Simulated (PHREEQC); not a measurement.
Sulfide liquor: an equilibrium model

A solution holds 0.028 mol/kgw NH4HS, 0.032 mol/kgw NaCl and 0.00027 mol/kgw NaAsO2, at 20 °C. Closed to the air; pH follows from the charge balance.

Equilibrium calculation in PHREEQC: ion-association model, wateq4f.dat.

Each row changes one thing in this solution. This is a speciation only: nothing precipitates in the calculation.

```csv
case,pH,ionic strength (mol/kgw),NH4+ (mol/kgw),NH3 (mol/kgw),SI of Halite (NaCl)
as made,8.29,0.0586,0.0264,0.00164,-4.74
NH4HS replaced by (NH4)2HPO4 at the same molality,8.07,0.112,0.0541,0.00195,-4.79
NaCl from 0.032 to 0.048 mol/kgw,8.29,0.0746,0.0264,0.00162,-4.41
diluted 2-fold with water,8.28,0.0293,0.0131,0.000856,[?]
0.00083 mol/kgw LiI added,8.29,0.0595,0.0264,0.00164,-4.74
temperature from 20 to 45 °C,7.75,[?],0.0255,0.00245,-4.80
0.0055 mol/kgw NaHCO3 added,8.28,0.0641,0.0264,0.00161,-4.68
NaAsO2 from 0.00027 to 5.4e-05 mol/kgw,8.22,0.0586,0.0266,0.00142,-4.74
NaAsO2 left out,8.20,0.0586,0.0266,0.00136,-4.74
```

Complete the blanks.


- diluted 2-fold with water, SI of Halite (NaCl): -5.30
- temperature from 20 to 45 °C, ionic strength (mol/kgw): 0.0578

Away from 25 °C the constants follow the database's enthalpies or fits; those with neither stay at their 25 °C values. The polysulfide entries of wateq4f.dat were taken out for this run.
